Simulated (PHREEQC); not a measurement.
Consider water at 25 °C with 24 mmol/kgw TMAH, 1.4 mmol/kgw K2SiO3 and 37 mmol/kgw HCl. Closed to the air; pH follows from the charge balance.

All values are PHREEQC results (ion-association model, phreeqc.dat), not measurements.

**Question.** Give the saturation index SI = log(IAP/K) of Chalcedony (SiO2), Sylvite (KCl), Quartz (SiO2), SiO2(a) (SiO2), before anything precipitates. Which could form?

**Answer.** Chalcedony +0.70; Sylvite -5.04; Quartz +1.13; SiO2(a) -0.14. Supersaturated: Chalcedony, Quartz. (pH 2.05.)

(CH3)4N+ isn't in the database: it is added as a free cation with an ion size of 4 Å.
